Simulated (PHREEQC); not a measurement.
Part of a PHREEQC output (ion-association model, wateq4f.dat) (species under 1e-09 mol/kgw left out):

```
Initial solution 1.

-----------------------------Solution composition------------------------------

	Elements           Molality       Moles

	Ca                7.700e-02   7.700e-02
	Cl                1.540e-01   1.540e-01
	Cs                8.400e-02   8.400e-02
	Na                9.800e-03   9.800e-03
	S(6)              4.690e-02   4.690e-02

----------------------------Description of solution----------------------------

                                       pH  =   6.942      Charge balance
                                       pe  =   4.000
                        Activity of water  =   0.994
                 Ionic strength (mol/kgw)  =   2.871e-01
                       Mass of water (kg)  =   1.000e+00
                 Total alkalinity (eq/kg)  =   6.585e-18
                       Temperature (°C)  =  35.00
                  Electrical balance (eq)  =  -1.290e-13
 Percent error, 100*(Cat-|An|)/(Cat+|An|)  =  -0.00
                               Iterations  =   7
                                  Total H  = 1.110124e+02
                                  Total O  = 5.569382e+01

----------------------------Distribution of species----------------------------

                                               Log       Log       Log    mole V
   Species          Molality    Activity  Molality  Activity     Gamma  cm³/mol

   OH-             2.655e-07   1.787e-07    -6.576    -6.748    -0.172     (0)
   H+              1.462e-07   1.142e-07    -6.835    -6.942    -0.107      0.00
   H2O             5.551e+01   9.940e-01     1.744    -0.003     0.000     18.12
Ca            7.700e-02
   Ca+2            5.602e-02   1.604e-02    -1.252    -1.795    -0.543     (0)
   CaSO4           2.098e-02   2.242e-02    -1.678    -1.649     0.029     (0)
   CaOH+           3.161e-08   2.317e-08    -7.500    -7.635    -0.135     (0)
   CaHSO4+         2.353e-08   1.719e-08    -7.628    -7.765    -0.136     (0)
Cl            1.540e-01
   Cl-             1.540e-01   1.047e-01    -0.812    -0.980    -0.168     (0)
Cs            8.400e-02
   Cs+             8.400e-02   6.136e-02    -1.076    -1.212    -0.136     (0)
Na            9.800e-03
   Na+             9.476e-03   6.843e-03    -2.023    -2.165    -0.141     (0)
   NaSO4-          3.238e-04   2.333e-04    -3.490    -3.632    -0.142     (0)
S(6)          4.690e-02
   SO4-2           2.559e-02   6.399e-03    -1.592    -2.194    -0.602     (0)
   CaSO4           2.098e-02   2.242e-02    -1.678    -1.649     0.029     (0)
   NaSO4-          3.238e-04   2.333e-04    -3.490    -3.632    -0.142     (0)
   HSO4-           1.273e-07   8.913e-08    -6.895    -7.050    -0.155     (0)
   CaHSO4+         2.353e-08   1.719e-08    -7.628    -7.765    -0.136     (0)

------------------------------Saturation indices-------------------------------

  Phase               SI** log IAP   log K(308 K,   1 atm)

  Gypsum            0.60     -3.99   -4.59  CaSO4:2H2O
  H2(g)           -21.88    -25.08   -3.19  H2
  H2O(g)           -1.26     -0.00    1.26  H2O
  Halite           -4.75     -3.14    1.60  NaCl
  Mirabilite       -5.89     -6.55   -0.66  Na2SO4:10H2O
  O2(g)           -36.15    -39.11   -2.96  O2
  Portlandite      -9.98     12.08   22.06  Ca(OH)2
  Thenardite       -6.33     -6.52   -0.19  Na2SO4

**For a gas, SI = log10(fugacity). Fugacity = pressure * phi / 1 atm.
  For ideal gases, phi = 1.
```

Task: What share of the Na does its main species hold, and what mean charge does dissolved Na carry?

Result: Na+ holds 97 % of the Na; over all its species the charge per Na is 0.93.

Precipitation was switched off in this run. Saturation is exceeded, for instance for Gypsum; the values hold only as long as no solid forms. Complexes and solids missing from the database can't appear. Rows of some solids may be left out of the saturation table. The pe isn't typed and stays at its default of 4, so the indices of metals, sulfur and redox gases mean little. Solids whose constants lack an enthalpy keep their 25 °C log K in the table.
